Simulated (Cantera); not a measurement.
Charge: 1 mol CO, 0.049 mol NH3, equilibrated at 1477 °C and 78.0 Pa.

Method: chemical equilibrium by Gibbs-energy minimisation in Cantera with the NASA 1993 tables (ideal gas, pure condensed phases). Candidate condensed phases: C, C6H6, C7H8, C8H18, H2O; 136 gas species. Rates play no part.

Base state: CO 0.910, H2 0.0658, N2 0.0223, H 0.00214 (mole fractions); condensed: gas only.

Question: What changes in the equilibrium state with this change: NH3 from 0.049 to 0.11 mol?

Answer: 
```tsv
species	before	after
CO	0.910	0.818
H2	0.0658	0.134
N2	0.0223	0.0450
H	0.00214	0.00304
```

Question: What changes in the equilibrium state with this change: CO replaced by C2H6?

Answer: 
| species | before | after |
|---|---|---|
| H2 | 0.0658 | 0.984 |
| H | 0.00214 | 0.00826 |
| N2 | 0.0223 | 0.00766 |
| CO | 0.910 | 0 |
| C2H2 (acetylene) | 3.30e-9 | 0.000113 |
| HNC | 1.29e-7 | 1.40e-5 |
| HCN | 3.83e-6 | 0.000415 |
| C(graphite), mol | 0 | 2.00 |

Question: What changes in the equilibrium state with this change: pressure from 78.0 Pa to 9.20 mbar?

Answer: 
```tsv
species	before	after
CO	0.910	0.910
H2	0.0658	0.0666
N2	0.0223	0.0223
H	0.00214	0.000626
CO2	3.14e-6	1.08e-5
HCN	3.83e-6	1.32e-5
```
